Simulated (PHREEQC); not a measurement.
**Copper plating or etch bath: an equilibrium model**

A solution holds 0.00143 mol/kgw CuSO4, 0.004 mol/kgw HNO3 and 0.058 mol/kgw FeCl3, at 20 °C. Closed to the air; pH follows from the charge balance.

Equilibrium calculation in PHREEQC: ion-association model, phreeqc.dat.

Task: Give the saturation index SI = log(IAP/K) of Fe(OH)3(a) (Fe(OH)3), Hematite (Fe2O3), Goethite (FeOOH), before anything precipitates. Which could form?

Result: Fe(OH)3(a) -1.79; Hematite +9.83; Goethite +3.92. Supersaturated: Hematite, Goethite. (pH 1.91.)
